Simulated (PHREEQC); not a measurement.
Make-up at 25 °C: 0.56 mol Na2SO4 and 0.033 mol SrCl2 per kg of water. Closed to the air; pH follows from the charge balance.

The numbers come from PHREEQC with the Pitzer model, pitzer.dat.

Each row changes one thing in this solution. Precipitation was switched off in this run.

```json
[
 {"case": "as made", "pH": "7.33", "ionic strength (mol/kgw)": "1.78"},
 {"case": "Na2SO4 from 0.56 to 1.12 mol/kgw", "pH": "7.36", "ionic strength (mol/kgw)": "3.46"},
 {"case": "SrCl2 from 0.033 to 0.0165 mol/kgw", "pH": "7.34", "ionic strength (mol/kgw)": "1.73"},
 {"case": "Na2SO4 left out", "pH": "6.97", "ionic strength (mol/kgw)": "0.0990"},
 {"case": "diluted 2-fold with water", "pH": "7.29", "ionic strength (mol/kgw)": "0.889"},
 {"case": "0.42 mol/kgw H2SO4 added", "pH": "0.70", "ionic strength (mol/kgw)": "1.92"}
]
```

Some of these states are supersaturated (in Celestite, for instance).
